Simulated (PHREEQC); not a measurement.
PHREEQC input (ion-association model, phreeqc.dat):

```
SOLUTION 1
  temp 85
  units mol/kgw
  pH 7 charge
  F 0.10046
  N(-3) 0.049
  Si 0.00041
END
```

Output:

```
Initial solution 1.

-----------------------------Solution composition------------------------------

	Elements           Molality       Moles

	F                 1.005e-01   1.005e-01
	N(-3)             4.900e-02   4.900e-02
	Si                4.100e-04   4.100e-04

----------------------------Description of solution----------------------------

                                       pH  =   3.576      Charge balance
                                       pe  =   4.000
    Specific Conductance (µS/cm,  85°C)  = 13747
                        Density (g/cm³)  =   0.96992
                               Volume (L)  =   1.03395
                        Activity of water  =   0.998
                 Ionic strength (mol/kgw)  =   4.972e-02
                       Mass of water (kg)  =   1.000e+00
                 Total alkalinity (eq/kg)  =  -5.146e-02
                       Temperature (°C)  =  85.00
                  Electrical balance (eq)  =  -3.004e-13
 Percent error, 100*(Cat-|An|)/(Cat+|An|)  =  -0.00
                               Iterations  =  11
                                  Total H  = 1.112583e+02
                                  Total O  = 5.550622e+01

----------------------------Distribution of species----------------------------

                                               Log       Log       Log    mole V
   Species          Molality    Activity  Molality  Activity     Gamma  cm³/mol

   H+              3.166e-04   2.653e-04    -3.500    -3.576    -0.077      0.00
   OH-             1.523e-09   1.204e-09    -8.817    -8.919    -0.102     -4.54
   H2O             5.551e+01   9.976e-01     1.744    -0.001     0.000     18.60
F             1.005e-01
   HF              4.218e-02   4.267e-02    -1.375    -1.370     0.005     13.97
   F-              4.117e-02   3.256e-02    -1.385    -1.487    -0.102     -2.65
   HF2-            7.322e-03   5.860e-03    -2.135    -2.232    -0.097     22.44
   SiF6-2          4.100e-04   1.733e-04    -3.387    -3.761    -0.374     42.84
H(0)          5.993e-19
   H2              2.996e-19   3.031e-19   -18.523   -18.518     0.005     28.57
N(-3)         4.900e-02
   NH4+            4.900e-02   3.817e-02    -1.310    -1.418    -0.108     18.01
   NH3             2.683e-06   2.714e-06    -5.571    -5.566     0.005     24.17
O(0)          1.176e-39
   O2              5.880e-40   5.948e-40   -39.231   -39.226     0.005     33.36
Si            4.100e-04
   SiF6-2          4.100e-04   1.733e-04    -3.387    -3.761    -0.374     42.84
   H4SiO4          1.884e-09   1.905e-09    -8.725    -8.720     0.005     49.23
   H3SiO4-         5.738e-15   4.569e-15   -14.241   -14.340    -0.099     27.47
   H2SiO4-2        4.232e-23   1.822e-23   -22.373   -22.740    -0.366     (0)

------------------------------Saturation indices-------------------------------

  Phase               SI** log IAP   log K(358 K,   1 atm)

  Chalcedony       -5.75     -8.72   -2.97  SiO2
  H2(g)           -15.40    -18.52   -3.12  H2
  H2O(g)           -0.25     -0.00    0.25  H2O
  NH3(g)           -6.36     -5.57    0.79  NH3
  O2(g)           -36.12    -39.23   -3.11  O2
  Quartz           -5.47     -8.72   -3.24  SiO2
  SiO2(a)          -6.42     -8.72   -2.30  SiO2

**For a gas, SI = log10(fugacity). Fugacity = pressure * phi / 1 atm.
  For ideal gases, phi = 1.
```

Precipitation was switched off in this run. Species that the database lacks are ignored. Constants without temperature data keep their 25 °C values here. SiF6-2 is the database's only silicon fluoride. Rows of some solids may be left out of the saturation table. The pe isn't typed and stays at its default of 4, so the indices of metals, sulfur and redox gases mean little. The printed conductance leaves out ions that have no diffusion coefficient in the database. Solids whose constants lack an enthalpy keep their 25 °C log K in the table.
